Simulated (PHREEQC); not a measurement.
PHREEQC input (ion-association model, wateq4f.dat):

```
SOLUTION 1
  temp 20
  units mmol/kgw
  pH 7 charge
  S(6) 1
  N(5) 2.1
  Fe(3) 0.7
END
```

Output (species under 1e-08 mol/kgw left out):

```
Initial solution 1.

-----------------------------Solution composition------------------------------

	Elements           Molality       Moles

	Fe(3)             7.000e-04   7.000e-04
	N(5)              2.100e-03   2.100e-03
	S(6)              1.000e-03   1.000e-03

----------------------------Description of solution----------------------------

                                       pH  =   2.689      Charge balance
                                       pe  =   4.000
                        Activity of water  =   1.000
                 Ionic strength (mol/kgw)  =   4.554e-03
                       Mass of water (kg)  =   1.000e+00
                 Total alkalinity (eq/kg)  =  -3.400e-03
                       Temperature (°C)  =  20.00
                  Electrical balance (eq)  =  -5.707e-15
 Percent error, 100*(Cat-|An|)/(Cat+|An|)  =  -0.00
                               Iterations  =  10
                                  Total H  = 1.110150e+02
                                  Total O  = 5.551679e+01

----------------------------Distribution of species----------------------------

                                               Log       Log       Log    mole V
   Species          Molality    Activity  Molality  Activity     Gamma  cm³/mol

   H+              2.183e-03   2.044e-03    -2.661    -2.689    -0.028      0.00
   H2O             5.551e+01   9.999e-01     1.744    -0.000     0.000     18.05
Fe(3)         7.000e-04
   FeSO4+          3.229e-04   3.009e-04    -3.491    -3.522    -0.031     (0)
   FeOH+2          2.168e-04   1.634e-04    -3.664    -3.787    -0.123     (0)
   Fe+3            1.259e-04   6.978e-05    -3.900    -4.156    -0.256     (0)
   Fe(OH)2+        2.340e-05   2.182e-05    -4.631    -4.661    -0.030     (0)
   Fe(SO4)2-       3.052e-06   2.840e-06    -5.515    -5.547    -0.031     (0)
   Fe2(OH)2+4      2.806e-06   8.862e-07    -5.552    -6.052    -0.501     (0)
   FeHSO4+2        2.210e-06   1.656e-06    -5.656    -5.781    -0.125     (0)
   Fe3(OH)4+5      3.910e-08   6.458e-09    -7.408    -8.190    -0.782     (0)
N(5)          2.100e-03
   NO3-            2.100e-03   1.951e-03    -2.678    -2.710    -0.032     (0)
S(6)          1.000e-03
   SO4-2           5.843e-04   4.401e-04    -3.233    -3.356    -0.123     (0)
   FeSO4+          3.229e-04   3.009e-04    -3.491    -3.522    -0.031     (0)
   HSO4-           8.443e-05   7.861e-05    -4.074    -4.105    -0.031     (0)
   Fe(SO4)2-       3.052e-06   2.840e-06    -5.515    -5.547    -0.031     (0)
   FeHSO4+2        2.210e-06   1.656e-06    -5.656    -5.781    -0.125     (0)

------------------------------Saturation indices-------------------------------

  Phase               SI** log IAP   log K(293 K,   1 atm)

  Fe(OH)3(a)       -0.98      3.91    4.89  Fe(OH)3
  Goethite          4.73      3.91   -0.82  FeOOH
  H2(g)           -13.38    -16.51   -3.13  H2
  H2O(g)           -1.64     -0.00    1.64  H2O
  Hematite         11.45      7.82   -3.62  Fe2O3
  JarositeH        -1.03     -5.73   -4.70  (H3O)Fe3(SO4)2(OH)6
  Maghemite         1.44      7.82    6.39  Fe2O3
  O2(g)           -58.15    -61.01   -2.85  O2

**For a gas, SI = log10(fugacity). Fugacity = pressure * phi / 1 atm.
  For ideal gases, phi = 1.
```

This is a speciation only: nothing precipitates in the calculation. Saturation is exceeded, for instance for Hematite (slow to form), Goethite (slow to form); the values hold only as long as no solid forms. Rows of some solids may be left out of the saturation table. The pe isn't typed and stays at its default of 4, so the indices of metals, sulfur and redox gases mean little.
